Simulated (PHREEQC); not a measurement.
PHREEQC input (Pitzer model, pitzer.dat):

```
SOLUTION 1
  temp 25
  units mol/kgw
  pH 7 charge
  K 2.6
  Cl 9
  Ca 4.5
  Na 0.31
END
```

Output (species under 1e-08 mol/kgw left out):

```
Initial solution 1.

-----------------------------Solution composition------------------------------

	Elements           Molality       Moles

	Ca                4.500e+00   4.500e+00
	Cl                9.000e+00   9.000e+00
	K                 2.600e+00   2.600e+00
	Na                3.100e-01   3.100e-01

----------------------------Description of solution----------------------------

                                       pH  =  12.241      Charge balance
                                       pe  =   4.000
    Specific Conductance (µS/cm,  25°C)  = 217849
                        Density (g/cm³)  =   1.33498
                               Volume (L)  =   1.24175
                        Activity of water  =   0.680
                 Ionic strength (mol/kgw)  =   1.641e+01
                       Mass of water (kg)  =   1.000e+00
                 Total alkalinity (eq/kg)  =   2.910e+00
                       Temperature (°C)  =  25.00
                  Electrical balance (eq)  =  -1.704e-08
 Percent error, 100*(Cat-|An|)/(Cat+|An|)  =  -0.00
                               Iterations  =  16
                         Gamma iterations  =   6
                      Osmotic coefficient  =   1.10899
                         Density of water  =   0.99704
                                  Total H  = 1.139224e+02
                                  Total O  = 5.841622e+01

----------------------------Distribution of species----------------------------

                                                    MacInnes  MacInnes
                                MacInnes       Log       Log       Log    mole V
   Species          Molality    Activity  Molality  Activity     Gamma  cm³/mol

   OH-             2.910e+00   1.199e-02     0.464    -1.921    -2.385     17.57
   H2O             5.551e+01   6.798e-01     1.744    -0.168     0.000     18.07
Ca            4.500e+00
   Ca+2            4.500e+00   5.512e+00     0.653     0.741     0.088    -10.40
Cl            9.000e+00
   Cl-             9.000e+00   8.515e+00     0.954     0.930    -0.024     21.15
K             2.600e+00
   K+              2.600e+00   2.413e+00     0.415     0.383    -0.032     16.60
Na            3.100e-01
   Na+             3.100e-01   1.603e+00    -0.509     0.205     0.714      3.02

------------------------------Saturation indices-------------------------------

  Phase               SI** log IAP   log K(298 K,   1 atm)

  H2O(g)           -1.67     -0.17    1.50  H2O
  Halite           -0.45      1.14    1.58  NaCl
  Portlandite       2.09     -3.10   -5.19  Ca(OH)2
  Sylvite           0.41      1.31    0.90  KCl

**For a gas, SI = log10(fugacity). Fugacity = pressure * phi / 1 atm.
  For ideal gases, phi = 1.
```

Precipitation was switched off in this run. Saturation is exceeded, for instance for Portlandite, Sylvite; the values hold only as long as no solid forms. Complexes and solids missing from the database can't appear. In brines, pH and single-ion activities rest on the MacInnes convention. Rows of some solids may be left out of the saturation table. The pe isn't typed and stays at its default of 4, so the indices of metals, sulfur and redox gases mean little.
